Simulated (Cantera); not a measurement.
Standard-state values (1 bar) from the NASA 1993 polynomials, evaluated with Cantera. Values are per mole of reaction as written; species without (g) are pure solids or liquids, kept so even where they would boil at 1 bar.

Problem. Between 350 and 550 K, where is each reaction favourable under standard conditions?
- 2 TiCl3 + CHCl3(g) + HCl(g) = 2 TiCl4(g) + CH2Cl2(g)
- 4 CH2Cl2(g) + 2 H2(g) + Ti = 4 CH3Cl(g) + TiCl4

Solution. 
- 2 TiCl3 + CHCl3(g) + HCl(g) = 2 TiCl4(g) + CH2Cl2(g): ΔG° is -59 kJ at 350 K and -99 kJ at 550 K; it stays negative (K > 1). ΔH° is 7 kJ and ΔS° 193 J/K at 550 K.
- 4 CH2Cl2(g) + 2 H2(g) + Ti = 4 CH3Cl(g) + TiCl4: ΔG° is -686 kJ at 350 K and -651 kJ at 550 K; it stays negative (K > 1). ΔH° is -746 kJ and ΔS° -174 J/K at 550 K.
